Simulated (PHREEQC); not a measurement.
Part of a PHREEQC output (ion-association model, phreeqc.dat) (species under 1e-09 mol/kgw left out):

```
Initial solution 1.

-----------------------------Solution composition------------------------------

	Elements           Molality       Moles

	C(4)              8.100e-02   8.100e-02
	Cl                4.800e-02   4.800e-02
	Mg                2.400e-02   2.400e-02
	Na                8.100e-02   8.100e-02
	Si                1.700e-04   1.700e-04

----------------------------Description of solution----------------------------

                                       pH  =   7.880      Charge balance
                                       pe  =   4.000
    Specific Conductance (µS/cm,  20°C)  = 8977
                        Density (g/cm³)  =   1.00502
                               Volume (L)  =   1.00404
                        Activity of water  =   0.996
                 Ionic strength (mol/kgw)  =   1.375e-01
                       Mass of water (kg)  =   1.000e+00
                 Total alkalinity (eq/kg)  =   8.100e-02
                       Total CO2 (mol/kg)  =   8.100e-02
                       Temperature (°C)  =  20.00
                  Electrical balance (eq)  =   4.987e-17
 Percent error, 100*(Cat-|An|)/(Cat+|An|)  =   0.00
                               Iterations  =  10
                                  Total H  = 1.110908e+02
                                  Total O  = 5.574822e+01

----------------------------Distribution of species----------------------------

                                               Log       Log       Log    mole V
   Species          Molality    Activity  Molality  Activity     Gamma  cm³/mol

   OH-             7.001e-07   5.171e-07    -6.155    -6.286    -0.132     -3.87
   H+              1.621e-08   1.319e-08    -7.790    -7.880    -0.090      0.00
   H2O             5.551e+01   9.962e-01     1.744    -0.002     0.000     18.05
C(4)          8.100e-02
   HCO3-           7.031e-02   5.417e-02    -1.153    -1.266    -0.113     24.92
   MgHCO3+         5.506e-03   4.118e-03    -2.259    -2.385    -0.126      5.52
   NaHCO3          1.844e-03   1.904e-03    -2.734    -2.720     0.014      1.80
   CO2             1.674e-03   1.728e-03    -2.776    -2.763     0.014     34.19
   MgCO3           9.812e-04   1.013e-03    -3.008    -2.994     0.014    -17.08
   CO3-2           4.909e-04   1.730e-04    -3.309    -3.762    -0.453     -4.41
   NaCO3-          1.976e-04   1.513e-04    -3.704    -3.820    -0.116     -0.61
   (CO2)2          4.479e-08   4.623e-08    -7.349    -7.335     0.014     68.37
Cl            4.800e-02
   Cl-             4.800e-02   3.576e-02    -1.319    -1.447    -0.128     18.21
Mg            2.400e-02
   Mg+2            1.751e-02   6.625e-03    -1.757    -2.179    -0.422    -20.89
   MgHCO3+         5.506e-03   4.118e-03    -2.259    -2.385    -0.126      5.52
   MgCO3           9.812e-04   1.013e-03    -3.008    -2.994     0.014    -17.08
   MgOH+           1.461e-06   1.148e-06    -5.835    -5.940    -0.105     (0)
Na            8.100e-02
   Na+             7.896e-02   6.071e-02    -1.103    -1.217    -0.114     -1.29
   NaHCO3          1.844e-03   1.904e-03    -2.734    -2.720     0.014      1.80
   NaCO3-          1.976e-04   1.513e-04    -3.704    -3.820    -0.116     -0.61
Si            1.700e-04
   H4SiO4          1.678e-04   1.732e-04    -3.775    -3.761     0.014     52.53
   H3SiO4-         2.164e-06   1.618e-06    -5.665    -5.791    -0.126     28.14

------------------------------Saturation indices-------------------------------

  Phase               SI** log IAP   log K(293 K,   1 atm)

  Chalcedony       -0.15     -3.76   -3.61  SiO2
  Chrysotile        0.39     33.22   32.83  Mg3Si2O5(OH)4
  CO2(g)           -1.36     -2.76   -1.41  CO2
  H2(g)           -23.80    -26.89   -3.09  H2
  H2O(g)           -1.64     -0.00    1.63  H2O
  Halite           -4.23     -2.66    1.57  NaCl
  O2(g)           -37.39    -40.25   -2.85  O2
  Quartz            0.30     -3.76   -4.06  SiO2
  Sepiolite        -0.02     15.88   15.89  Mg2Si3O7.5OH:3H2O
  Sepiolite(d)     -2.78     15.88   18.66  Mg2Si3O7.5OH:3H2O
  SiO2(a)          -1.00     -3.76   -2.75  SiO2
  Talc              3.73     25.70   21.98  Mg3Si4O10(OH)2

**For a gas, SI = log10(fugacity). Fugacity = pressure * phi / 1 atm.
  For ideal gases, phi = 1.
```

Q: What share of the C does its main species hold, and what mean charge does dissolved C carry?

A: HCO3- holds 87 % of the C; over all its species the charge per C is -0.81.

Precipitation was switched off in this run. Examples of supersaturated solids here: Quartz (slow to form). Others may be too. Species that the database lacks are ignored. Rows of some solids may be left out of the saturation table. The pe isn't typed and stays at its default of 4, so the indices of metals, sulfur and redox gases mean little.
